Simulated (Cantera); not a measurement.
A Cantera script and its output.

```python
import numpy as np
import cantera as ct

gas = ct.Solution("gri30.yaml")
gas.TPX = 525, 52000, {'C2H4': 1, 'O2': 2.14, 'N2': 7.71}
flame = ct.FreeFlame(gas, width=0.063)
flame.set_refine_criteria(ratio=3, slope=0.08, curve=0.16)
flame.transport_model = "mixture-averaged"
flame.solve(loglevel=0, auto=True)
flame.transport_model = "multicomponent"
flame.soret_enabled = False
flame.solve(loglevel=0, refine_grid=True)
z, T = flame.grid, flame.T
thick = (T[-1] - T[0]) / np.gradient(T, z).max()
show = ['C2H4', 'O2', 'NO', 'C2H6', 'CH3', 'CH2O']
print(f"laminar burning velocity  {flame.velocity[0] * 100:.3f} cm/s")
print(f"burnt temperature         {T[-1]:.1f} K")
print(f"thermal thickness         {thick * 1e3:.4f} mm")
print(f"grid points               {len(z)}")
z0 = z[flame.heat_release_rate.argmax()]
print(f"{'z/mm':>9s}{'T/K':>9s}{'u/(m/s)':>9s}" + "".join(f"{s:>11s}" for s in show))
rows = []
for k in (-3, -2, -1.5, -1, -0.5, -0.25, 0, 0.25, 0.5, 1, 2, 4, 8):
    zz = z0 + k * thick
    rows.append([k * thick, np.interp(zz, z, T), np.interp(zz, z, flame.velocity),
                 *(np.interp(zz, z, flame.X[gas.species_index(s)]) for s in show)])
    print(f"{rows[-1][0] * 1e3:9.3f}{rows[-1][1]:9.1f}{rows[-1][2]:9.3f}" + "".join(f"{x:11.3e}" for x in rows[-1][3:]))
```

Output:

```
laminar burning velocity  228.062 cm/s
burnt temperature         2410.1 K
thermal thickness         0.4201 mm
grid points               159
     z/mm      T/K  u/(m/s)       C2H4         O2         NO       C2H6        CH3       CH2O
   -1.260    525.0    2.281  9.213e-02  1.972e-01  4.867e-12  4.827e-10  1.389e-09  1.143e-08
   -0.840    525.2    2.285  9.202e-02  1.969e-01  1.525e-10  2.558e-08  3.648e-08  4.971e-07
   -0.630    526.0    2.292  9.185e-02  1.965e-01  8.631e-10  1.905e-07  1.763e-07  3.194e-06
   -0.420    537.3    2.355  9.117e-02  1.945e-01  1.236e-08  4.537e-06  1.791e-06  5.201e-05
   -0.210    767.0    3.433  8.138e-02  1.737e-01  4.938e-07  2.497e-04  2.206e-04  1.278e-03
   -0.105   1185.2    5.442  5.676e-02  1.334e-01  2.374e-06  4.277e-04  1.127e-03  2.401e-03
    0.000   1625.8    7.676  2.362e-02  8.390e-02  7.610e-06  1.288e-04  1.986e-03  1.325e-03
    0.105   1939.9    9.320  4.749e-03  4.612e-02  1.910e-05  9.674e-06  1.560e-03  4.398e-04
    0.210   2109.8   10.193  4.684e-04  2.395e-02  3.655e-05  3.154e-07  6.590e-04  1.614e-04
    0.420   2198.2   10.601  1.207e-06  7.959e-03  6.867e-05  3.148e-10  3.570e-05  9.463e-06
    0.840   2220.3   10.656  1.117e-11  3.680e-03  9.137e-05  3.284e-16  4.019e-08  1.049e-08
    1.681   2237.4   10.713  4.173e-16  3.032e-03  1.004e-04  7.820e-18  2.745e-12  6.405e-10
    3.361   2261.3   10.807  4.143e-18  2.624e-03  1.100e-04  7.117e-19  4.634e-14  6.601e-10
```

Detailed kinetics in Cantera: GRI-Mech 3.0 (53 species, 325 reactions). GRI-Mech 3.0 was tuned for natural gas; its chemistry of ethylene as a main component is partial and can be far from experiment. Burning velocities carry a grid error of a few per cent, more on coarse grids.
